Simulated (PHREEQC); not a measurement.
Synthetic water in mg/kgw, 20 °C, pH 6: Na 11200; K 1920; Ca 520; Mg 69.6; Cl 17900; S(6) as SO4 2570; Alkalinity as HCO3 1.86.

Valence states are taken as typed.

All values are PHREEQC results (Pitzer model, pitzer.dat), not measurements.

Q: Give the saturation index SI = log(IAP/K) of Glauberite (Na2Ca(SO4)2), Thenardite (Na2SO4), Epsomite (MgSO4:7H2O), Mirabilite (Na2SO4:10H2O), Kieserite (MgSO4:H2O), Sylvite (KCl), before anything precipitates. Which could form?

A: Glauberite -3.29; Thenardite -3.22; Epsomite -3.88; Mirabilite -2.11; Kieserite -5.54; Sylvite -2.84. All of them are undersaturated. (pH 6.00.)

A positive SI says that a solid can form, not how fast.
